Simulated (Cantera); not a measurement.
A Cantera script and what it prints.

```python
import numpy as np
import cantera as ct

gas_names = """
    N2 CH3 HCN
""".split()
cond_names = """
    TiC(s) TiC(L) TiN(s) TiN(L)
""".split()


# ... load() reads the species with a 1 bar reference pressure and builds the phases ...
species = {s.name: s for s in load("nasa_gas.yaml", gas_names) + load("nasa_condensed.yaml", cond_names)}
# Each term lists the table entries of one substance; the one whose range holds T is used.
reactions = {
    '4 TiC + 5 N2(g) + 2 CH3(g) = 6 HCN(g) + 4 TiN':
        [(-4, ['TiC(s)', 'TiC(L)']), (-5, ['N2']), (-2, ['CH3']), (6, ['HCN']), (4, ['TiN(s)', 'TiN(L)'])],
}


def pick(names, T):
    return next(species[n] for n in names if species[n].thermo.min_temp <= T <= species[n].thermo.max_temp)


results = []
for label, terms in reactions.items():
    print(label)
    print("     T/K   dH/kJ  dS/(J/K)   dG/kJ   log10 K")
    for T in [1125, 1175, 1225, 1275, 1325, 1375]:
        used = [(nu, pick(names, T)) for nu, names in terms]
        dH = sum(nu * s.thermo.h(T) for nu, s in used) / 1e6
        dS = sum(nu * s.thermo.s(T) for nu, s in used) / 1e3
        dG = dH - T * dS / 1e3
        logK = -dG * 1e6 / (ct.gas_constant * T * np.log(10))
        results.append((label, T, dH, dS, dG, logK, [s.name for _, s in used]))
        print(f"{T:8g} {dH:8.1f} {dS:8.1f} {dG:8.1f} {logK:8.2f}")
```

It prints:

```
4 TiC + 5 N2(g) + 2 CH3(g) = 6 HCN(g) + 4 TiN
     T/K   dH/kJ  dS/(J/K)   dG/kJ   log10 K
    1125    -80.8    -85.3     15.1    -0.70
    1175    -79.6    -84.2     19.4    -0.86
    1225    -78.3    -83.1     23.5    -1.00
    1275    -77.0    -82.1     27.7    -1.13
    1325    -75.6    -81.0     31.7    -1.25
    1375    -74.3    -80.0     35.8    -1.36
```

Standard-state values (1 bar) from the NASA 1993 polynomials, evaluated with Cantera. TiN, TiC: taken at fixed stoichiometry. Condensed species are held in their standard states even where they would react or evaporate.
